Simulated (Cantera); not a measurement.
**Stirred combustor or abatement burner**

A perfectly stirred reactor is fed with 9.98 % C2H4, 15.0 % O2, 75.0 % N2, equivalence ratio 2.0, at 270 Torr; it is adiabatic with a 325 K inlet, and is followed from long to short residence time, starting on the burning branch (τ in s: 0.18, 0.078, 0.033, 0.014, 0.006, 0.0025, 0.0011, 0.00046, 0.0002, 8.3e-05, 3.5e-05, 1.5e-05, 6.3e-06).

Cantera simulation using GRI-Mech 3.0 (53 species, 325 reactions); the numbers are that mechanism's predictions, not measurements. GRI-Mech 3.0 was tuned for natural gas; its chemistry of ethylene as a main component is partial and can be far from experiment.

| τ (s) | T (K) | x C2H4 | x O2 | x HO2 | x OH | x NO2 | x CO | x H2O |
|---|---|---|---|---|---|---|---|---|
| 0.18 | 1720 | 0.000135 | 0.000517 | 5.48e-8 | 2.54e-5 | 2.28e-11 | 0.117 | 0.0831 |
| 0.078 | 1716 | 0.000209 | 0.000833 | 1.06e-7 | 3.78e-5 | 3.27e-11 | 0.114 | 0.0848 |
| 0.033 | 1708 | 0.000330 | 0.00135 | 2.12e-7 | 5.62e-5 | 4.54e-11 | 0.113 | 0.0861 |
| 0.014 | 1695 | 0.000539 | 0.00221 | 4.44e-7 | 8.12e-5 | 6.30e-11 | 0.113 | 0.0869 |
| 0.0060 | 1673 | 0.000948 | 0.00377 | 1.02e-6 | 0.000112 | 9.40e-11 | 0.113 | 0.0875 |
| 0.0025 | 1630 | 0.00201 | 0.00724 | 3.08e-6 | 0.000141 | 1.70e-10 | 0.113 | 0.0872 |
| 0.0011 | 1523 | 0.00675 | 0.0177 | 1.83e-5 | 0.000134 | 3.56e-10 | 0.113 | 0.0813 |
| 0.00046 | 325 | 0.0998 | 0.150 | <1e-12 | <1e-12 | <1e-12 | <1e-12 | <1e-12 |
| 0.00020 | 325 | 0.0998 | 0.150 | <1e-12 | <1e-12 | <1e-12 | <1e-12 | <1e-12 |
| 8.3e-5 | 325 | 0.0998 | 0.150 | <1e-12 | <1e-12 | <1e-12 | <1e-12 | <1e-12 |
| 3.5e-5 | 325 | 0.0998 | 0.150 | <1e-12 | <1e-12 | <1e-12 | <1e-12 | <1e-12 |
| 1.5e-5 | 325 | 0.0998 | 0.150 | <1e-12 | <1e-12 | <1e-12 | <1e-12 | <1e-12 |
| 6.3e-6 | 325 | 0.0998 | 0.150 | <1e-12 | <1e-12 | <1e-12 | <1e-12 | <1e-12 |
x: mole fraction; the columns are a selection and need not sum to one.
